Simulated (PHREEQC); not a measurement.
PHREEQC input (ion-association model, phreeqc.dat):

```
SOLUTION 1
  temp 70
  units mol/kgw
  pH 7 charge
  S(6) 0.0027
  Cu(2) 0.0027
  Cl 0.00239
  K 0.0022
END
```

Output (species under 1e-12 mol/kgw left out):

```
Initial solution 1.

-----------------------------Solution composition------------------------------

	Elements           Molality       Moles

	Cl                2.390e-03   2.390e-03
	Cu(2)             2.700e-03   2.700e-03
	K                 2.200e-03   2.200e-03
	S(6)              2.700e-03   2.700e-03

----------------------------Description of solution----------------------------

                                       pH  =   3.912      Charge balance
                                       pe  =   4.000
    Specific Conductance (µS/cm,  70°C)  = 1872
                        Density (g/cm³)  =   0.97830
                               Volume (L)  =   1.02280
                        Activity of water  =   1.000
                 Ionic strength (mol/kgw)  =   1.091e-02
                       Mass of water (kg)  =   1.000e+00
                 Total alkalinity (eq/kg)  =  -1.900e-04
                       Temperature (°C)  =  70.00
                  Electrical balance (eq)  =   2.165e-15
 Percent error, 100*(Cat-|An|)/(Cat+|An|)  =   0.00
                               Iterations  =   8
                                  Total H  = 1.110126e+02
                                  Total O  = 5.551702e+01

----------------------------Distribution of species----------------------------

                                               Log       Log       Log    mole V
   Species          Molality    Activity  Molality  Activity     Gamma  cm³/mol

   H+              1.356e-04   1.225e-04    -3.868    -3.912    -0.044      0.00
   OH-             1.486e-09   1.319e-09    -8.828    -8.880    -0.052     -4.13
   H2O             5.551e+01   9.998e-01     1.744    -0.000     0.000     18.43
Cl            2.390e-03
   Cl-             2.331e-03   2.070e-03    -2.632    -2.684    -0.052     17.86
   CuCl+           5.863e-05   5.212e-05    -4.232    -4.283    -0.051     -6.33
   CuCl2           8.822e-08   8.845e-08    -7.054    -7.053     0.001     62.72
   CuCl3-          1.461e-12   1.299e-12   -11.835   -11.886    -0.051     (0)
Cu(2)         2.700e-03
   Cu+2            2.148e-03   1.379e-03    -2.668    -2.860    -0.193    -27.53
   CuSO4           4.918e-04   4.930e-04    -3.308    -3.307     0.001     16.49
   CuCl+           5.863e-05   5.212e-05    -4.232    -4.283    -0.051     -6.33
   Cu2(OH)2+2      4.300e-07   2.689e-07    -6.366    -6.570    -0.204     (0)
   CuOH+           1.266e-07   1.126e-07    -6.898    -6.949    -0.051     (0)
   CuCl2           8.822e-08   8.845e-08    -7.054    -7.053     0.001     62.72
   Cu(OH)2         1.915e-09   1.919e-09    -8.718    -8.717     0.001     (0)
   CuCl3-          1.461e-12   1.299e-12   -11.835   -11.886    -0.051     (0)
K             2.200e-03
   K+              2.160e-03   1.917e-03    -2.666    -2.717    -0.052      9.93
   KSO4-           3.989e-05   3.563e-05    -4.399    -4.448    -0.049     34.20
S(6)          2.700e-03
   SO4-2           2.113e-03   1.337e-03    -2.675    -2.874    -0.199     16.04
   CuSO4           4.918e-04   4.930e-04    -3.308    -3.307     0.001     16.49
   HSO4-           5.535e-05   4.922e-05    -4.257    -4.308    -0.051     41.48
   KSO4-           3.989e-05   3.563e-05    -4.399    -4.448    -0.049     34.20

------------------------------Saturation indices-------------------------------

  Phase               SI** log IAP   log K(343 K,   1 atm)

  H2(g)           -16.01    -19.14   -3.14  H2
  H2O(g)           -0.52     -0.00    0.51  H2O
  O2(g)           -38.39    -41.48   -3.09  O2
  Sylvite          -6.50     -5.40    1.10  KCl

**For a gas, SI = log10(fugacity). Fugacity = pressure * phi / 1 atm.
  For ideal gases, phi = 1.
```

This is a speciation only: nothing precipitates in the calculation. Away from 25 °C the constants follow the database's enthalpies or fits; those with neither stay at their 25 °C values. Rows of some solids may be left out of the saturation table. The pe isn't typed and stays at its default of 4, so the indices of metals, sulfur and redox gases mean little. Solids whose constants lack an enthalpy keep their 25 °C log K in the table.
